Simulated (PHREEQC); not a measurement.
# Metal-bearing waste water

Make-up at 5.7 °C: 0.076 mol Pb(NO3)2, 4.4e-05 mol CuCl2, 0.00027 mol HCl and 0.0082 mol NaCl per kg of water. Closed to the air; pH follows from the charge balance.

Equilibrium calculation in PHREEQC: ion-association model, wateq4f.dat.

Each row changes one thing in this solution. No solid was allowed to form.

```csv
case,pH,ionic strength (mol/kgw),NO3- (mol/kgw),Pb+2 (mol/kgw),PbNO3+ (mol/kgw),Cl- (mol/kgw),SI of Cotunnite (PbCl2),SI of Pb(OH)2 (Pb(OH)2)
as made,3.65,0.178,0.125,0.0469,0.0269,0.00629,-1.44,-3.37
0.011 mol/kgw Ni(NO3)2 added,3.65,0.208,0.145,0.0451,0.0287,0.00638,-1.47,-3.40
temperature from 5.7 to 75 °C,3.66,0.179,0.128,0.0473,0.0236,0.00346,-2.93,-1.23
temperature from 5.7 to 50 °C,3.66,0.178,0.127,0.0469,0.0249,0.00436,-2.41,-1.90
NaCl replaced by NaNO3 at the same molality,3.65,0.179,0.132,0.0474,0.0285,0.000264,-4.19,-3.37
diluted 2-fold with water,3.93,0.0967,0.0661,0.0272,0.00994,0.00343,-2.08,-2.97
HCl from 0.00027 to 0.000243 mol/kgw,3.69,0.178,0.125,0.0469,0.0269,0.00628,-1.44,-3.29
0.0043 mol/kgw Mg(NO3)2 added,3.65,0.190,0.133,0.0462,0.0276,0.00635,-1.45,-3.38
```

Away from 25 °C the constants follow the database's enthalpies or fits; those with neither stay at their 25 °C values.
